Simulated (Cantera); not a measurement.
Charge: 1 mol Si, 7.7 mol HBr, 0.11 mol H2, held at 1450 K and 0.100 bar.

These are equilibrium values from Cantera (NASA tables, ideal gas, pure condensed phases), not measurements of a reactor. Candidate condensed phases: Br2, Si; 19 gas species. The tables' values for SiBr3 are old estimates; treat these amounts as uncertain. Kinetics and transport are ignored.

Base state: HBr 0.613, H2 0.243, SiBr4 0.0803, SiBr2 0.0445, SiBr3 0.0126, Br 0.00454, SiHBr3 0.00171, Br2 4.00e-5 (mole fractions); condensed: gas only.

Question: What changes in the equilibrium state with this change: temperature from 1450 K to 1275 K?

Answer: 
```
species   before     after
-------  -------  --------
HBr        0.613     0.554
H2         0.243     0.299
SiBr4     0.0803     0.135
SiBr2     0.0445   0.00499
SiBr3     0.0126   0.00380
H        1.47e-5   1.28e-6
Br       0.00454  0.000645
Br2      4.00e-5   7.70e-6
SiH2Br2  1.74e-5   1.13e-5
SiHBr3   0.00171   0.00179
```
